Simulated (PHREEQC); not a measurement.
## Nickel, zinc or cadmium bath

A solution holds 0.0056 mol/kgw Ni(NO3)2, 0.02 mol/kgw Na2SO4 and 0.073 mol/kgw NiCl2, at 90 °C. Closed to the air; pH follows from the charge balance.

Model: ion-association model, wateq4f.dat, run in PHREEQC.

Question: Give the saturation index SI = log(IAP/K) of Morenosite (NiSO4:7H2O), Halite (NaCl), before anything precipitates. Which could form?

Answer: Morenosite -2.51; Halite -4.30. All of them are undersaturated. (pH 5.18.)

At this temperature some constants are extrapolated from 25 °C, and those without enthalpy data are left unchanged.
